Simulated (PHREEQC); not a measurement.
Model water analysis in mg/kgw, 25 °C, pH 6.24, pe 2: Na 2040; K 706; Ca 403; Mg 27.4; Cl 4060; S(6) as SO4 868; Alkalinity as HCO3 40.8; Ba 2.75.

Cl is adjusted to close the charge balance.
Valence states are taken as typed.

Model: ion-association model, phreeqc.dat, run in PHREEQC.

This is a speciation only: nothing precipitates in the calculation.

Question: Order these Ba species by the share of Ba that they hold, largest first: BaSO4, BaHCO3+, Ba+2.

Answer: Ba+2 (75 %), BaSO4 (25 %), BaHCO3+ (0.14 %)

The pH is 6.24 and the ionic strength 0.142 mol/kgw. Examples of supersaturated solids here: Barite. Others may be too.
